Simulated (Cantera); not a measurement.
Cantera with NASA thermochemical tables; ideal gases at 1 bar, condensed phases pure. Values are per mole of reaction as written; species without (g) are pure solids or liquids, kept so even where they would boil at 1 bar.

2 Na + 2 NH₄Cl ⇌ N₂(g) + 4 H₂(g) + 2 NaCl(g)

```csv
T (K),ΔH° (kJ),ΔS° (J/K),ΔG° (kJ),log10 K
450,255.0,851.6,-128.2,14.88
475,246.3,832.7,-149.2,16.40
500,245.9,831.7,-170.0,17.76
525,?,?,?,?
550,244.5,829.2,-211.5,20.09
575,?,?,?,?
600,242.7,826.0,-252.9,22.02
625,241.6,824.2,-273.5,22.86
650,?,?,?,?
675,239.1,820.3,-314.6,24.35
700,?,?,?,?
```

### Question
Some entries are withheld; supply them.

### Answer

- 525, ΔH° (kJ): 245.3
- 525, ΔS° (J/K): 830.5
- 525, ΔG° (kJ): -190.8
- 525, log10 K: 18.98
- 575, ΔH° (kJ): 243.7
- 575, ΔS° (J/K): 827.7
- 575, ΔG° (kJ): -232.2
- 575, log10 K: 21.09
- 650, ΔH° (kJ): 240.4
- 650, ΔS° (J/K): 822.3
- 650, ΔG° (kJ): -294.1
- 650, log10 K: 23.63
- 700, ΔH° (kJ): 237.6
- 700, ΔS° (J/K): 818.2
- 700, ΔG° (kJ): -335.1
- 700, log10 K: 25.01
